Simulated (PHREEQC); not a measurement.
Part of a PHREEQC output (ion-association model, phreeqc.dat) (species under 1e-09 mol/kgw left out):

```
Initial solution 1.

-----------------------------Solution composition------------------------------

	Elements           Molality       Moles

	B                 1.700e-03   1.700e-03
	Cl                7.100e-05   7.100e-05
	F                 6.800e-03   6.800e-03
	Fe(2)             2.800e-03   2.800e-03
	N(-3)             7.100e-05   7.100e-05
	S(6)              2.800e-03   2.800e-03

----------------------------Description of solution----------------------------

                                       pH  =   2.783      Charge balance
                                       pe  =   4.000
    Specific Conductance (µS/cm,  20°C)  = 1059
                        Density (g/cm³)  =   0.99877
                               Volume (L)  =   1.00185
                        Activity of water  =   1.000
                 Ionic strength (mol/kgw)  =   1.132e-02
                       Mass of water (kg)  =   1.000e+00
                 Total alkalinity (eq/kg)  =  -6.800e-03
                       Temperature (°C)  =  20.00
                  Electrical balance (eq)  =   2.774e-13
 Percent error, 100*(Cat-|An|)/(Cat+|An|)  =   0.00
                               Iterations  =  12
                                  Total H  = 1.110196e+02
                                  Total O  = 5.552000e+01

----------------------------Distribution of species----------------------------

                                               Log       Log       Log    mole V
   Species          Molality    Activity  Molality  Activity     Gamma  cm³/mol

   H+              1.810e-03   1.647e-03    -2.742    -2.783    -0.041      0.00
   H2O             5.551e+01   9.998e-01     1.744    -0.000     0.000     18.05
B             1.700e-03
   H3BO3           7.838e-04   7.858e-04    -3.106    -3.105     0.001     38.83
   BF4-            7.467e-04   6.702e-04    -3.127    -3.174    -0.047     (0)
   BF3OH-          1.120e-04   1.005e-04    -3.951    -3.998    -0.047     (0)
   BF2(OH)2-       5.721e-05   5.136e-05    -4.243    -4.289    -0.047     (0)
   BF(OH)3-        3.262e-07   2.928e-07    -6.487    -6.533    -0.047     (0)
Cl            7.100e-05
   Cl-             7.084e-05   6.349e-05    -4.150    -4.197    -0.048     17.97
   FeCl+           1.560e-07   1.400e-07    -6.807    -6.854    -0.047     (0)
F             6.800e-03
   HF              2.225e-03   2.231e-03    -2.653    -2.652     0.001     12.26
   F-              1.102e-03   9.870e-04    -2.958    -3.006    -0.048     -1.32
   BF4-            7.467e-04   6.702e-04    -3.127    -3.174    -0.047     (0)
   BF3OH-          1.120e-04   1.005e-04    -3.951    -3.998    -0.047     (0)
   BF2(OH)2-       5.721e-05   5.136e-05    -4.243    -4.289    -0.047     (0)
   FeF+            1.757e-05   1.577e-05    -4.755    -4.802    -0.047     (0)
   HF2-            9.024e-06   8.100e-06    -5.045    -5.091    -0.047     21.88
   BF(OH)3-        3.262e-07   2.928e-07    -6.487    -6.533    -0.047     (0)
Fe(2)         2.800e-03
   Fe+2            2.407e-03   1.598e-03    -2.619    -2.797    -0.178    -22.25
   FeSO4           3.709e-04   3.719e-04    -3.431    -3.430     0.001     24.60
   FeF+            1.757e-05   1.577e-05    -4.755    -4.802    -0.047     (0)
   FeHSO4+         4.425e-06   3.972e-06    -5.354    -5.401    -0.047     (0)
   FeCl+           1.560e-07   1.400e-07    -6.807    -6.854    -0.047     (0)
N(-3)         7.100e-05
   NH4+            6.972e-05   6.221e-05    -4.157    -4.206    -0.049     17.85
   NH4SO4-         1.283e-06   1.151e-06    -5.892    -5.939    -0.047     36.10
S(6)          2.800e-03
   SO4-2           2.193e-03   1.437e-03    -2.659    -2.843    -0.184     14.07
   FeSO4           3.709e-04   3.719e-04    -3.431    -3.430     0.001     24.60
   HSO4-           2.304e-04   2.068e-04    -3.638    -3.685    -0.047     39.97
   FeHSO4+         4.425e-06   3.972e-06    -5.354    -5.401    -0.047     (0)
   NH4SO4-         1.283e-06   1.151e-06    -5.892    -5.939    -0.047     36.10

------------------------------Saturation indices-------------------------------

  Phase               SI** log IAP   log K(293 K,   1 atm)

  H2(g)           -13.61    -16.69   -3.09  H2
  H2O(g)           -1.63     -0.00    1.63  H2O
  Melanterite      -3.37     -5.64   -2.27  FeSO4:7H2O
  NH3(g)          -12.73    -10.82    1.90  NH3
  O2(g)           -57.78    -60.63   -2.85  O2

**For a gas, SI = log10(fugacity). Fugacity = pressure * phi / 1 atm.
  For ideal gases, phi = 1.
```

### Question
What share of the F does its main species hold, and what mean charge does dissolved F carry?

### Answer
BF4- holds 44 % of the F; over all its species the charge per F is -0.30.

Precipitation was switched off in this run. Species that the database lacks are ignored. Real BF4- forms and hydrolyses slowly; the run takes it at equilibrium. Fluoro complexes past AlF4- and FeF3 are missing from the database. Rows of some solids may be left out of the saturation table. The pe isn't typed and stays at its default of 4, so the indices of metals, sulfur and redox gases mean little. The printed conductance leaves out ions that have no diffusion coefficient in the database.
